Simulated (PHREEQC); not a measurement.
0.013 g of hydrous ferric oxide (600 m²/g; 0.2 weak and 0.005 strong sites per Fe, Dzombak-Morel constants, diffuse double layer) in 1 kg of water with 0.05 mol/kgw of an inert sodium salt and 4e-05 mol/kgw NaAsO2, at 25 °C; the pH is set by adding NaOH or the inert anion's acid. No oxygen is let in. No CO2 enters from the air. Precipitation was switched off in this run.

Base run: PHREEQC, ion-association model, wateq4f.dat. Each further column changes one thing. The table gives As sorbed (%).

```
pH     base  background salt from 0.05 to 0.005 mol/kgw  oxide from 0.013 to 0.065 g/kgw
-----  ----  ------------------------------------------  -------------------------------
4      31.0                                        44.1                             81.8
4.67   40.7                                        49.7                             90.4
5.33   47.5                                        53.1                             93.5
6.67   54.6                                        56.0                             95.3
7.33   55.9                                        56.3                             95.4
8      55.8                                        55.8                             95.2
8.67   52.8                                        53.3                             93.9
9.33   43.4                                        45.1                             88.2
10.67   8.7                                        11.0                             33.1
11.33   1.7                                         2.7                              8.2
12      0.2                                         0.4                              1.0
```
